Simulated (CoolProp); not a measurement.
A single-stage vapour-compression cycle with the fluid: evaporating at 315.15 K (dew point), condensing at 379.15 K (bubble point), superheat 10 K, subcooling 0 K, compressor efficiency 0.9, no pressure losses. The same conditions are run with several fluids, on thermodynamics alone (safety and materials aside).

Model: reference Helmholtz-energy equation of state of each fluid (R1234ze(Z): Akasaka 2019; isohexane: Lemmon 2006; n-perfluoropentane: Gao 2022; R1336mzz(E): Akasaka 2023; acetone: Lemmon 2006; 1-butene: Lemmon 2005), in CoolProp.

Question: Rank R1234ze(Z), isohexane, n-perfluoropentane, R1336mzz(E), acetone, 1-butene by cooling COP, highest first.

Answer: acetone (3.62), isohexane (3.06), R1234ze(Z) (2.94), 1-butene (2.81), R1336mzz(E) (2.26), n-perfluoropentane (1.48)

| fluid | pressure ratio | discharge temperature (K) | refrigerating effect (kJ/kg) | volumetric capacity (kJ/m³) |
|---|---|---|---|---|
| R1234ze(Z) | 4.97 | 388.1 | 111 | 1600 |
| isohexane | 6.54 | 379.1 | 194 | 348 |
| n-perfluoropentane | 5.59 | 379.1 | 21.2 | 383 |
| R1336mzz(E) | 5.02 | 379.2 | 55.9 | 1280 |
| acetone | 7.09 | 406.0 | 385 | 521 |
| 1-butene | 4.14 | 386.4 | 188 | 2110 |

The compression ends wet for: isohexane; n-perfluoropentane.
